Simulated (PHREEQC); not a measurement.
Solution (22 °C): 0.0067 mol H2SiF6 per kg of water. Closed to the air; pH follows from the charge balance.

The numbers come from PHREEQC with the ion-association model, phreeqc.dat.

### Question
Give the saturation index SI = log(IAP/K) of Quartz (SiO2), Chalcedony (SiO2), SiO2(a) (SiO2), before anything precipitates. Which could form?

### Answer
Quartz +0.85; Chalcedony +0.41; SiO2(a) -0.44. Supersaturated: Quartz, Chalcedony. (pH 1.96.)

SiF6-2 is the database's only silicon fluoride.
